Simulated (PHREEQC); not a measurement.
# Hard or scaling water: an equilibrium model

A solution holds 0.0054 mol/kgw SrCl2 and 0.0093 mol/kgw Na2SO4, at 86 °C. Closed to the air; pH follows from the charge balance.

Equilibrium calculation in PHREEQC: Pitzer model, pitzer.dat.

This is a speciation only: nothing precipitates in the calculation.

What specific conductance, osmotic coefficient does the model give?

specific conductance 8380 µS/cm; osmotic coefficient 0.855.

Examples of supersaturated solids here: Celestite. Others may be too. Complexes and solids missing from the database can't appear. At this temperature some constants are extrapolated from 25 °C, and those without enthalpy data are left unchanged.
